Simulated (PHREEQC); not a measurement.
PHREEQC input (ion-association model, phreeqc.dat):

```
SOLUTION 1
  temp 20
  units mmol/kgw
  pH 7 charge
  N(5) 12.8
  Cd 6.4
  B 0.033
  F 0.132
  Na 1.433
  C(4) 1.4
  Cl 11
END
```

Output (species under 1e-12 mol/kgw left out):

```
Initial solution 1.

-----------------------------Solution composition------------------------------

	Elements           Molality       Moles

	B                 3.300e-05   3.300e-05
	C(4)              1.400e-03   1.400e-03
	Cd                6.400e-03   6.400e-03
	Cl                1.100e-02   1.100e-02
	F                 1.320e-04   1.320e-04
	N(5)              1.280e-02   1.280e-02
	Na                1.433e-03   1.433e-03

----------------------------Description of solution----------------------------

                                       pH  =   2.074      Charge balance
                                       pe  =   4.000
    Specific Conductance (µS/cm,  20°C)  = 4340
                        Density (g/cm³)  =   0.99970
                               Volume (L)  =   1.00231
                        Activity of water  =   0.999
                 Ionic strength (mol/kgw)  =   2.597e-02
                       Mass of water (kg)  =   1.000e+00
                 Total alkalinity (eq/kg)  =  -9.699e-03
                       Total CO2 (mol/kg)  =   1.400e-03
                       Temperature (°C)  =  20.00
                  Electrical balance (eq)  =   8.320e-18
 Percent error, 100*(Cat-|An|)/(Cat+|An|)  =   0.00
                               Iterations  =   9
                                  Total H  = 1.110222e+02
                                  Total O  = 5.554752e+01

----------------------------Distribution of species----------------------------

                                               Log       Log       Log    mole V
   Species          Molality    Activity  Molality  Activity     Gamma  cm³/mol

   H+              9.580e-03   8.435e-03    -2.019    -2.074    -0.055      0.00
   H2O             5.551e+01   9.993e-01     1.744    -0.000     0.000     18.05
B             3.300e-05
   H3BO3           3.300e-05   3.320e-05    -4.482    -4.479     0.003     38.83
   BF2(OH)2-       1.433e-09   1.230e-09    -8.844    -8.910    -0.066     (0)
   BF(OH)3-        1.516e-10   1.301e-10    -9.819    -9.886    -0.066     (0)
   BF3OH-          1.512e-10   1.298e-10    -9.821    -9.887    -0.066     (0)
   BF4-            5.434e-11   4.665e-11   -10.265   -10.331    -0.066     (0)
   H2BO3-          2.404e-12   2.064e-12   -11.619   -11.685    -0.066     (0)
C(4)          1.400e-03
   CO2             1.400e-03   1.408e-03    -2.854    -2.851     0.003     34.19
   HCO3-           8.014e-08   6.925e-08    -7.096    -7.160    -0.063     24.46
   (CO2)2          3.053e-08   3.071e-08    -7.515    -7.513     0.003     68.37
   CdHCO3+         5.966e-09   5.122e-09    -8.224    -8.291    -0.066     (0)
   NaHCO3          4.916e-11   4.946e-11   -10.308   -10.306     0.003      1.80
Cd            6.400e-03
   Cd+2            4.306e-03   2.339e-03    -2.366    -2.631    -0.265    -18.66
   CdCl+           1.956e-03   1.679e-03    -2.709    -2.775    -0.066      4.71
   CdNO3+          8.594e-05   7.378e-05    -4.066    -4.132    -0.066     17.79
   CdCl2           5.220e-05   5.251e-05    -4.282    -4.280     0.003     23.14
   CdF+            3.562e-07   3.058e-07    -6.448    -6.515    -0.066     (0)
   CdCl3-          2.733e-07   2.346e-07    -6.563    -6.630    -0.066     73.27
   CdHCO3+         5.966e-09   5.122e-09    -8.224    -8.291    -0.066     (0)
   CdOHCl          7.327e-11   7.371e-11   -10.135   -10.132     0.003     (0)
   CdOH+           1.841e-11   1.581e-11   -10.735   -10.801    -0.066     (0)
   CdF2            7.928e-12   7.976e-12   -11.101   -11.098     0.003     (0)
Cl            1.100e-02
   Cl-             8.939e-03   7.645e-03    -2.049    -2.117    -0.068     18.02
   CdCl+           1.956e-03   1.679e-03    -2.709    -2.775    -0.066      4.71
   CdCl2           5.220e-05   5.251e-05    -4.282    -4.280     0.003     23.14
   CdCl3-          2.733e-07   2.346e-07    -6.563    -6.630    -0.066     73.27
   CdOHCl          7.327e-11   7.371e-11   -10.135   -10.132     0.003     (0)
F             1.320e-04
   HF              1.195e-04   1.202e-04    -3.923    -3.920     0.003     12.26
   F-              1.217e-05   1.038e-05    -4.915    -4.984    -0.069     -1.27
   CdF+            3.562e-07   3.058e-07    -6.448    -6.515    -0.066     (0)
   NaF             7.330e-09   7.374e-09    -8.135    -8.132     0.003      7.06
   HF2-            5.348e-09   4.592e-09    -8.272    -8.338    -0.066     21.93
   BF2(OH)2-       1.433e-09   1.230e-09    -8.844    -8.910    -0.066     (0)
   BF(OH)3-        1.516e-10   1.301e-10    -9.819    -9.886    -0.066     (0)
   BF3OH-          1.512e-10   1.298e-10    -9.821    -9.887    -0.066     (0)
   BF4-            5.434e-11   4.665e-11   -10.265   -10.331    -0.066     (0)
   CdF2            7.928e-12   7.976e-12   -11.101   -11.098     0.003     (0)
N(5)          1.280e-02
   NO3-            1.271e-02   1.081e-02    -1.896    -1.966    -0.070     29.10
   CdNO3+          8.594e-05   7.378e-05    -4.066    -4.132    -0.066     17.79
Na            1.433e-03
   Na+             1.433e-03   1.234e-03    -2.844    -2.909    -0.065     -1.57
   NaF             7.330e-09   7.374e-09    -8.135    -8.132     0.003      7.06
   NaHCO3          4.916e-11   4.946e-11   -10.308   -10.306     0.003      1.80

------------------------------Saturation indices-------------------------------

  Phase               SI** log IAP   log K(293 K,   1 atm)

  Cd(OH)2         -12.13      1.52   13.65  Cd(OH)2
  CO2(g)           -1.44     -2.85   -1.41  CO2
  H2(g)           -12.19    -15.28   -3.09  H2
  H2O(g)           -1.63     -0.00    1.63  H2O
  Halite           -6.59     -5.03    1.57  NaCl
  O2(g)           -60.62    -63.47   -2.85  O2
  Otavite          -5.99    -18.09  -12.10  CdCO3

**For a gas, SI = log10(fugacity). Fugacity = pressure * phi / 1 atm.
  For ideal gases, phi = 1.
```

This is a speciation only: nothing precipitates in the calculation. Species that the database lacks are ignored. Real BF4- forms and hydrolyses slowly; the run takes it at equilibrium. Rows of some solids may be left out of the saturation table. The pe isn't typed and stays at its default of 4, so the indices of metals, sulfur and redox gases mean little. The printed conductance leaves out ions that have no diffusion coefficient in the database.
